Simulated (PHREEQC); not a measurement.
PHREEQC input (ion-association model, phreeqc.dat):

```
SOLUTION 1
  temp 25
  units mmol/kgw
  pH 7 charge
  S(6) 11.8
  Ca 3.3
  Na 4.8
  Mg 6.1
END
```

Output:

```
Initial solution 1.

-----------------------------Solution composition------------------------------

	Elements           Molality       Moles

	Ca                3.300e-03   3.300e-03
	Mg                6.100e-03   6.100e-03
	Na                4.800e-03   4.800e-03
	S(6)              1.180e-02   1.180e-02

----------------------------Description of solution----------------------------

                                       pH  =   6.948      Charge balance
                                       pe  =   4.000
    Specific Conductance (µS/cm,  25°C)  = 1849
                        Density (g/cm³)  =   0.99854
                               Volume (L)  =   1.00298
                        Activity of water  =   1.000
                 Ionic strength (mol/kgw)  =   3.199e-02
                       Mass of water (kg)  =   1.000e+00
                 Total alkalinity (eq/kg)  =  -2.059e-18
                       Temperature (°C)  =  25.00
                  Electrical balance (eq)  =  -3.990e-16
 Percent error, 100*(Cat-|An|)/(Cat+|An|)  =  -0.00
                               Iterations  =   5
                                  Total H  = 1.110124e+02
                                  Total O  = 5.555342e+01

----------------------------Distribution of species----------------------------

                                               Log       Log       Log    mole V
   Species          Molality    Activity  Molality  Activity     Gamma  cm³/mol

   H+              1.294e-07   1.128e-07    -6.888    -6.948    -0.060      0.00
   OH-             1.068e-07   8.972e-08    -6.971    -7.047    -0.076     -3.93
   H2O             5.551e+01   9.996e-01     1.744    -0.000     0.000     18.07
Ca            3.300e-03
   Ca+2            2.332e-03   1.233e-03    -2.632    -2.909    -0.277    -17.72
   CaSO4           9.685e-04   9.756e-04    -3.014    -3.011     0.003      7.50
   CaOH+           2.143e-09   1.814e-09    -8.669    -8.741    -0.072     (0)
   CaHSO4+         8.545e-10   7.232e-10    -9.068    -9.141    -0.072     (0)
H(0)          1.787e-25
   H2              8.936e-26   9.003e-26   -25.049   -25.046     0.003     28.61
Mg            6.100e-03
   Mg+2            3.918e-03   2.107e-03    -2.407    -2.676    -0.269    -21.41
   MgSO4           2.182e-03   2.198e-03    -2.661    -2.658     0.003      5.84
   MgOH+           7.895e-08   6.781e-08    -7.103    -7.169    -0.066     (0)
Na            4.800e-03
   Na+             4.696e-03   3.988e-03    -2.328    -2.399    -0.071     -1.27
   NaSO4-          1.043e-04   8.895e-05    -3.982    -4.051    -0.069     15.04
   NaOH            3.552e-20   3.578e-20   -19.450   -19.446     0.003     (0)
O(0)          0.000e+00
   O2              0.000e+00   0.000e+00   -42.292   -42.289     0.003     30.40
S(6)          1.180e-02
   SO4-2           8.545e-03   4.450e-03    -2.068    -2.352    -0.283     15.07
   MgSO4           2.182e-03   2.198e-03    -2.661    -2.658     0.003      5.84
   CaSO4           9.685e-04   9.756e-04    -3.014    -3.011     0.003      7.50
   NaSO4-          1.043e-04   8.895e-05    -3.982    -4.051    -0.069     15.04
   HSO4-           5.766e-08   4.879e-08    -7.239    -7.312    -0.072     40.41
   CaHSO4+         8.545e-10   7.232e-10    -9.068    -9.141    -0.072     (0)

------------------------------Saturation indices-------------------------------

  Phase               SI** log IAP   log K(298 K,   1 atm)

  Gypsum           -0.68     -5.26   -4.58  CaSO4:2H2O
  H2(g)           -21.94    -25.05   -3.10  H2
  H2O(g)           -1.50     -0.00    1.50  H2O
  O2(g)           -39.40    -42.29   -2.89  O2

**For a gas, SI = log10(fugacity). Fugacity = pressure * phi / 1 atm.
  For ideal gases, phi = 1.
```

Precipitation was switched off in this run. Complexes and solids missing from the database can't appear. Rows of some solids may be left out of the saturation table. The pe isn't typed and stays at its default of 4, so the indices of metals, sulfur and redox gases mean little.
